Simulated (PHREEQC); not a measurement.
PHREEQC input (ion-association model, wateq4f.dat):

```
SOLUTION 1
  temp 80
  units mmol/kgw
  pH 7 charge
  S(6) 11
  Ni 15.8
  Cl 10.15
  Na 0.55
END
```

Output (species under 1e-08 mol/kgw left out):

```
Initial solution 1.

-----------------------------Solution composition------------------------------

	Elements           Molality       Moles

	Cl                1.015e-02   1.015e-02
	Na                5.500e-04   5.500e-04
	Ni                1.580e-02   1.580e-02
	S(6)              1.100e-02   1.100e-02

----------------------------Description of solution----------------------------

                                       pH  =   5.536      Charge balance
                                       pe  =   4.000
                        Activity of water  =   0.999
                 Ionic strength (mol/kgw)  =   4.144e-02
                       Mass of water (kg)  =   1.000e+00
                 Total alkalinity (eq/kg)  =   3.689e-13
                       Temperature (°C)  =  80.00
                  Electrical balance (eq)  =   1.670e-12
 Percent error, 100*(Cat-|An|)/(Cat+|An|)  =   0.00
                               Iterations  =   5
                                  Total H  = 1.110124e+02
                                  Total O  = 5.555022e+01

----------------------------Distribution of species----------------------------

                                               Log       Log       Log    mole V
   Species          Molality    Activity  Molality  Activity     Gamma  cm³/mol

   H+              3.433e-06   2.910e-06    -5.464    -5.536    -0.072      0.00
   OH-             1.041e-07   8.391e-08    -6.983    -7.076    -0.094     (0)
   H2O             5.551e+01   9.994e-01     1.744    -0.000     0.000     18.54
Cl            1.015e-02
   Cl-             1.002e-02   8.087e-03    -1.999    -2.092    -0.093     (0)
   NiCl+           1.244e-04   1.012e-04    -3.905    -3.995    -0.090     (0)
   NiCl2           2.943e-06   2.971e-06    -5.531    -5.527     0.004     (0)
Na            5.500e-04
   Na+             5.392e-04   4.402e-04    -3.268    -3.356    -0.088     (0)
   NaSO4-          1.080e-05   8.885e-06    -4.967    -5.051    -0.085     (0)
Ni            1.580e-02
   Ni+2            1.136e-02   4.982e-03    -1.945    -2.303    -0.358     (0)
   NiSO4           4.304e-03   4.345e-03    -2.366    -2.362     0.004     (0)
   NiCl+           1.244e-04   1.012e-04    -3.905    -3.995    -0.090     (0)
   NiOH+           7.595e-06   6.181e-06    -5.119    -5.209    -0.090     (0)
   NiCl2           2.943e-06   2.971e-06    -5.531    -5.527     0.004     (0)
   Ni(SO4)2-2      1.070e-06   4.694e-07    -5.970    -6.328    -0.358     (0)
S(6)          1.100e-02
   SO4-2           6.679e-03   3.000e-03    -2.175    -2.523    -0.348     (0)
   NiSO4           4.304e-03   4.345e-03    -2.366    -2.362     0.004     (0)
   NaSO4-          1.080e-05   8.885e-06    -4.967    -5.051    -0.085     (0)
   HSO4-           4.267e-06   3.478e-06    -5.370    -5.459    -0.089     (0)
   Ni(SO4)2-2      1.070e-06   4.694e-07    -5.970    -6.328    -0.358     (0)

------------------------------Saturation indices-------------------------------

  Phase               SI** log IAP   log K(353 K,   1 atm)

  Bunsenite        -0.95      8.77    9.72  NiO
  H2(g)           -19.07    -22.42   -3.35  H2
  H2O(g)           -0.31     -0.00    0.31  H2O
  Halite           -7.14     -5.45    1.69  NaCl
  Mirabilite      -10.29     -9.24    1.05  Na2SO4:10H2O
  Morenosite       -2.80     -4.83   -2.02  NiSO4:7H2O
  Ni(OH)2          -5.51      8.77   14.28  Ni(OH)2
  Ni4(OH)6SO4     -10.52     21.48   32.00  Ni4(OH)6SO4
  O2(g)           -29.44    -32.55   -3.11  O2
  Retgersite       -2.91     -4.83   -1.91  NiSO4:6H2O
  Thenardite       -8.99     -9.24   -0.24  Na2SO4

**For a gas, SI = log10(fugacity). Fugacity = pressure * phi / 1 atm.
  For ideal gases, phi = 1.
```

Precipitation was switched off in this run. At this temperature some constants are extrapolated from 25 °C, and those without enthalpy data are left unchanged. Rows of some solids may be left out of the saturation table. The pe isn't typed and stays at its default of 4, so the indices of metals, sulfur and redox gases mean little. Solids whose constants lack an enthalpy keep their 25 °C log K in the table.
